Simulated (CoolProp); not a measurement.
A single-stage vapour-compression cycle with the fluid: evaporating at 219.15 K (dew point), condensing at 258.15 K (bubble point), superheat 2 K, subcooling 5 K, compressor efficiency 0.85, no pressure losses. The same conditions are run with several fluids, on thermodynamics alone (safety and materials aside).

The numbers come from the reference Helmholtz-energy equation of state of each fluid (carbonyl sulfide: Lemmon 2006; R1234ze(E): Thol 2016; R1234yf: Lemmon 2022; fluoroethane (R161): Wu 2012; R142b: Lemmon 2006; ethylene: Smukala 2000) in CoolProp.

```tsv
fluid	cooling COP	pressure ratio	discharge temperature (K)	refrigerating effect (kJ/kg)	volumetric capacity (kJ/m³)
carbonyl sulfide	4.17	4.79	322.7	…	769
R1234ze(E)	4.26	7.32	275.1	173	178
R1234yf	4.23	6.15	…	154	290
fluoroethane (R161)	4.24	5.79	303.5	377	447
R142b	…	7.54	287.5	208	121
ethylene	3.61	3.09	296.0	296	4950
```

Task: What belongs in the gaps?

Result: 
- carbonyl sulfide, refrigerating effect (kJ/kg): 272
- R1234yf, discharge temperature (K): 271.2
- R142b, cooling COP: 4.31
